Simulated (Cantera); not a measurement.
Feed: 1 mol C₂F₆, held at 1723.15 K and 0.340 bar.

Method: chemical equilibrium by Gibbs-energy minimisation in Cantera with the NASA 1993 tables (ideal gas, pure condensed phases). Candidate condensed phases: C; 13 gas species. The feed counts by its element totals alone. Gases not in the tables: C₂F₆ and larger saturated fluorocarbons. Kinetics and transport are ignored.

Base state: CF₄ 0.998, CF₂ 0.00132, CF₃ 0.000430, F 0.000119 (mole fractions); condensed: C(graphite).

Problem. What changes in the equilibrium state with this change: C₂F₆ replaced by CHF₃?

Solution. 
| species | before | after |
|---|---|---|
| HF | 0 | 0.666 |
| CF₄ | 0.998 | 0.333 |
| CF₂ | 0.00132 | 0.000762 |
| CHF₃ | 0 | 1.55e-5 |
| CF₃ | 0.000430 | 0.000189 |
| F | 0.000119 | 9.02e-5 |
| C(graphite), mol | 0.499 | 0.499 |
Further candidate phases: C₆H₆, C₇H₈, C₈H₁₈.
